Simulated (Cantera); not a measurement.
Cantera run, input and output.

```python
import numpy as np
import cantera as ct

gas = ct.Solution("gri30.yaml")
gas.TPX = 1125, 53000, {'C2H6': 0.0025, 'O2': 0.0035, 'N2': 4.7}
inlet = ct.Reservoir(gas, clone=True)

reactor = ct.IdealGasConstPressureReactor(gas, energy="off", clone=False)
exhaust = ct.Reservoir(gas, clone=True)
tau = [0.33, 0.13, 0.055, 0.022, 0.0091, 0.0037, 0.0015][0]
for a, b in ((inlet, reactor), (reactor, exhaust)):
    ct.MassFlowController(a, b, mdot=lambda t: reactor.mass / tau)
net = ct.ReactorNet([reactor])
show = ['C2H6', 'O2', 'HCO', 'N2O', 'H2']

rows = []
print(f"{'tau/s':>10s}{'T/K':>9s}" + "".join(f"{s:>11s}" for s in show))
for tau in [0.33, 0.13, 0.055, 0.022, 0.0091, 0.0037, 0.0015]:
    net.initial_time = 0.0
    net.advance(30 * tau)
    before = gas.X
    net.advance(40 * tau)
    drift = np.max(np.abs(gas.X - before) / (gas.X + 1e-9))
    rows.append([gas.T, *gas[show].X, drift])
    print(f"{tau:10.3e}{gas.T:9.1f}" + "".join(f"{x:11.3e}" for x in gas[show].X))
```

Result:

```
     tau/s      T/K       C2H6         O2        HCO        N2O         H2
 3.300e-01   1125.0  5.508e-05  3.874e-04  9.569e-10  8.913e-10  5.672e-04
 1.300e-01   1125.0  1.142e-04  5.441e-04  1.499e-09  5.128e-10  4.482e-04
 5.500e-02   1125.0  2.233e-04  6.626e-04  1.388e-09  2.254e-10  2.934e-04
 2.200e-02   1125.0  3.715e-04  7.208e-04  6.802e-10  7.520e-11  1.387e-04
 9.100e-03   1125.0  4.681e-04  7.373e-04  2.127e-10  2.460e-11  5.254e-05
 3.700e-03   1125.0  5.158e-04  7.424e-04  2.320e-11  5.951e-12  1.264e-05
 1.500e-03   1125.0  5.310e-04  7.437e-04  8.318e-15  7.847e-14  1.723e-07
```

Computed with Cantera and GRI-Mech 3.0 (53 species, 325 reactions).
